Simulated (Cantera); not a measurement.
A perfectly stirred reactor is fed with 0.216 % C₂H₆, 1.47 % O₂, 98.3 % N₂, equivalence ratio 0.51, at 2550 Torr; it is held at 973 K, and followed from long to short residence time.

Detailed kinetics in Cantera: GRI-Mech 3.0 (53 species, 325 reactions).

x: mole fraction; the columns are a selection and need not sum to one.

```
τ (s)     x C₂H₆     x O₂   x HCN     x H₂O      x H₂
------  --------  -------  ------  --------  --------
3.7      3.24e-5  0.00814  <1e-12   0.00611   2.78e-5
1.9          ___  0.00854  <1e-12   0.00592       ___
0.99     7.75e-5  0.00907  <1e-12   0.00562   7.46e-5
0.51    0.000125  0.00977  <1e-12   0.00515  0.000109
0.26    0.000211   0.0107  <1e-12   0.00444  0.000142
0.13         ___      ___  <1e-12       ___  0.000148
0.069    0.00216   0.0147  <1e-12   1.16e-7   2.75e-8
0.035    0.00216   0.0147  <1e-12   2.29e-8   7.83e-9
0.018    0.00216   0.0147  <1e-12   6.00e-9   2.46e-9
0.0094   0.00216   0.0147  <1e-12   1.96e-9  8.43e-10
0.0048   0.00216   0.0147  <1e-12  6.82e-10  2.89e-10
```

Problem. What belongs in the gaps?

Solution. 
- 1.9, x C₂H₆: 4.99e-5
- 1.9, x H₂: 4.71e-5
- 0.13, x C₂H₆: 0.000404
- 0.13, x O₂: 0.0120
- 0.13, x H₂O: 0.00328
